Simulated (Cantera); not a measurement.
An isothermal, constant-pressure homogeneous reactor starts with CH4 : H2O : H2 = 1 : 2.9 : 0.08 (molar parts), at 1698 K and 1.40 bar.

Detailed kinetics in Cantera: GRI-Mech 3.0 (53 species, 325 reactions).

x: mole fraction; the columns are a selection and need not sum to one.

```json
[
 {"t (s)": "3.00e-5", "x CH4": "0.250", "x H2O": "0.728", "x H2": "0.0205", "x CH2O": "7.35e-7", "x H2O2": "4.62e-12"},
 {"t (s)": "0.000120", "x CH4": "0.248", "x H2O": "0.728", "x H2": "0.0224", "x CH2O": "1.16e-5", "x H2O2": "1.60e-11"},
 {"t (s)": "0.000482", "x CH4": "0.232", "x H2O": "0.722", "x H2": "0.0367", "x CH2O": "4.69e-5", "x H2O2": "2.92e-11"},
 {"t (s)": "0.00193", "x CH4": "[?]", "x H2O": "0.692", "x H2": "[?]", "x CH2O": "[?]", "x H2O2": "2.22e-11"},
 {"t (s)": "0.00775", "x CH4": "0.110", "x H2O": "0.638", "x H2": "0.193", "x CH2O": "1.25e-5", "x H2O2": "1.58e-11"},
 {"t (s)": "0.0311", "x CH4": "0.0489", "x H2O": "0.569", "x H2": "0.292", "x CH2O": "4.38e-6", "x H2O2": "1.20e-11"},
 {"t (s)": "0.124", "x CH4": "[?]", "x H2O": "[?]", "x H2": "[?]", "x CH2O": "[?]", "x H2O2": "6.82e-12"},
 {"t (s)": "0.499", "x CH4": "0.0161", "x H2O": "0.361", "x H2": "0.477", "x CH2O": "4.84e-7", "x H2O2": "3.14e-12"},
 {"t (s)": "2.00", "x CH4": "0.00414", "x H2O": "0.303", "x H2": "0.528", "x CH2O": "1.22e-7", "x H2O2": "1.97e-12"}
]
```

Q: Fill in the missing entries.

A: 
- 0.00193, x CH4: 0.184
- 0.00193, x H2: 0.0952
- 0.00193, x CH2O: 3.04e-5
- 0.124, x CH4: 0.0278
- 0.124, x H2O: 0.470
- 0.124, x H2: 0.385
- 0.124, x CH2O: 1.55e-6
